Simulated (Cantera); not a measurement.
A perfectly stirred reactor is fed with 3.10 % C2H4, 20.4 % O2, 76.5 % N2, at 1.01 bar; it is adiabatic with a 650 K inlet, and is followed from long to short residence time, starting on the burning branch (τ in s: 0.033, 0.016, 0.0074, 0.0035, 0.0017, 0.0008, 0.00038, 0.00018, 8.7e-05, 4.1e-05).

Computed with Cantera and GRI-Mech 3.0 (53 species, 325 reactions). GRI-Mech 3.0 was tuned for natural gas; its chemistry of ethylene as a main component is partial and can be far from experiment.

### Question
Predict: blow-out, bracketed by the residence times tried; x(C2H4) at τ = 33.0 ms; x(O2) at τ = 33.0 ms; x(CH3) at τ = 33.0 ms; x(C2H) at τ = 33.0 ms; x(CH4) at τ = 33.0 ms; x(C2H4) at τ = 0.800 ms; x(O2) at τ = 0.800 ms; x(CH3) at τ = 0.800 ms; x(C2H) at τ = 0.800 ms; x(CH4) at τ = 0.800 ms.

### Answer
blow-out, bracketed by the residence times tried: burning at 87.0 µs, out at 41.0 µs
x(C2H4) at τ = 33.0 ms: 8.08e-6
x(O2) at τ = 33.0 ms: 0.110
x(CH3) at τ = 33.0 ms: 5.74e-7
x(C2H) at τ = 33.0 ms: 2.12e-9
x(CH4) at τ = 33.0 ms: 7.69e-8
x(C2H4) at τ = 0.800 ms: 7.16e-5
x(O2) at τ = 0.800 ms: 0.112
x(CH3) at τ = 0.800 ms: 6.99e-6
x(C2H) at τ = 0.800 ms: 1.04e-8
x(CH4) at τ = 0.800 ms: 1.02e-6
